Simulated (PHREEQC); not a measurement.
Part of a PHREEQC output (ion-association model, phreeqc.dat) (species under 1e-09 mol/kgw left out):

```
Initial solution 1.

-----------------------------Solution composition------------------------------

	Elements           Molality       Moles

	Cl                8.320e-01   8.320e-01
	Cu(2)             2.900e-01   2.900e-01
	Fe(3)             8.400e-02   8.400e-02

----------------------------Description of solution----------------------------

                                       pH  =   1.878      Charge balance
                                       pe  =   4.000
    Specific Conductance (µS/cm,  85°C)  = 86401
                        Density (g/cm³)  =   1.01153
                               Volume (L)  =   1.04094
                        Activity of water  =   0.985
                 Ionic strength (mol/kgw)  =   6.708e-01
                       Mass of water (kg)  =   1.000e+00
                 Total alkalinity (eq/kg)  =  -1.680e-01
                       Temperature (°C)  =  85.00
                  Electrical balance (eq)  =  -1.946e-11
 Percent error, 100*(Cat-|An|)/(Cat+|An|)  =  -0.00
                               Iterations  =  11
                                  Total H  = 1.110486e+02
                                  Total O  = 5.552430e+01

----------------------------Distribution of species----------------------------

                                               Log       Log       Log    mole V
   Species          Molality    Activity  Molality  Activity     Gamma  cm³/mol

   H+              1.808e-02   1.324e-02    -1.743    -1.878    -0.135      0.00
   H2O             5.551e+01   9.847e-01     1.744    -0.007     0.000     18.60
Cl            8.320e-01
   Cl-             5.101e-01   3.043e-01    -0.292    -0.517    -0.224     18.33
   CuCl+           1.975e-01   1.179e-01    -0.704    -0.929    -0.224     -5.40
   FeCl+2          5.871e-02   9.464e-03    -1.231    -2.024    -0.793     (0)
   CuCl2           2.833e-02   3.306e-02    -1.548    -1.481     0.067     68.41
   FeCl2+          4.168e-03   2.641e-03    -2.380    -2.578    -0.198     (0)
   CuCl3-          1.450e-04   8.649e-05    -3.839    -4.063    -0.224     (0)
   FeCl3           6.886e-05   8.037e-05    -4.162    -4.095     0.067     (0)
   CuCl4-2         2.601e-06   4.193e-07    -5.585    -6.377    -0.793     (0)
Cu(2)         2.900e-01
   CuCl+           1.975e-01   1.179e-01    -0.704    -0.929    -0.224     -5.40
   Cu+2            6.398e-02   1.247e-02    -1.194    -1.904    -0.710    -26.38
   CuCl2           2.833e-02   3.306e-02    -1.548    -1.481     0.067     68.41
   CuCl3-          1.450e-04   8.649e-05    -3.839    -4.063    -0.224     (0)
   CuCl4-2         2.601e-06   4.193e-07    -5.585    -6.377    -0.793     (0)
   Cu2(OH)2+2      2.018e-08   5.360e-09    -7.695    -8.271    -0.576     (0)
   CuOH+           1.554e-08   9.273e-09    -7.809    -8.033    -0.224     (0)
Fe(3)         8.400e-02
   FeCl+2          5.871e-02   9.464e-03    -1.231    -2.024    -0.793     (0)
   FeOH+2          1.192e-02   1.921e-03    -1.924    -2.717    -0.793     (0)
   FeCl2+          4.168e-03   2.641e-03    -2.380    -2.578    -0.198     (0)
   Fe+3            3.486e-03   2.114e-04    -2.458    -3.675    -1.217     (0)
   Fe2(OH)2+4      2.532e-03   1.260e-05    -2.596    -4.900    -2.303     (0)
   Fe(OH)2+        4.862e-04   3.144e-04    -3.313    -3.503    -0.189     (0)
   FeCl3           6.886e-05   8.037e-05    -4.162    -4.095     0.067     (0)
   Fe3(OH)4+5      3.272e-05   8.248e-09    -4.485    -8.084    -3.599     (0)
   Fe(OH)3         2.276e-08   2.656e-08    -7.643    -7.576     0.067     (0)

------------------------------Saturation indices-------------------------------

  Phase               SI** log IAP   log K(358 K,   1 atm)

  Fe(OH)3(a)       -2.95      1.94    4.89  Fe(OH)3
  Goethite          4.72      1.95   -2.78  FeOOH
  H2(g)           -12.00    -15.12   -3.12  H2
  H2O(g)           -0.25     -0.01    0.25  H2O
  Hematite         11.69      3.90   -7.80  Fe2O3
  O2(g)           -42.92    -46.03   -3.11  O2

**For a gas, SI = log10(fugacity). Fugacity = pressure * phi / 1 atm.
  For ideal gases, phi = 1.
```

**Question.** What share of the Cu does its main species hold, and what mean charge does dissolved Cu carry?

**Answer.** CuCl+ holds 68 % of the Cu; over all its species the charge per Cu is 1.12.

Precipitation was switched off in this run. Saturation is exceeded, for instance for Hematite (slow to form), Goethite (slow to form); the values hold only as long as no solid forms. Species that the database lacks are ignored. Away from 25 °C the constants follow the database's enthalpies or fits; those with neither stay at their 25 °C values. Rows of some solids may be left out of the saturation table. The pe isn't typed and stays at its default of 4, so the indices of metals, sulfur and redox gases mean little. The printed conductance leaves out ions that have no diffusion coefficient in the database. Solids whose constants lack an enthalpy keep their 25 °C log K in the table.
